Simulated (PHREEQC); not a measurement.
# Brine

Dissolve 1.1 mol KCl, 0.27 mol NaHCO3 and 0.13 mol K2CO3 per kg of water at 5 °C. Closed to the air; pH follows from the charge balance.

All values are PHREEQC results (Pitzer model, pitzer.dat), not measurements.

### Question
Give the saturation index SI = log(IAP/K) of Halite (NaCl), Sylvite (KCl), before anything precipitates. Which could form?

### Answer
Halite -2.55; Sylvite -0.97. All of them are undersaturated. (pH 9.46.)

In brines, pH and single-ion activities rest on the MacInnes convention. Constants without temperature data keep their 25 °C values here.

A positive SI says that a solid can form, not how fast.
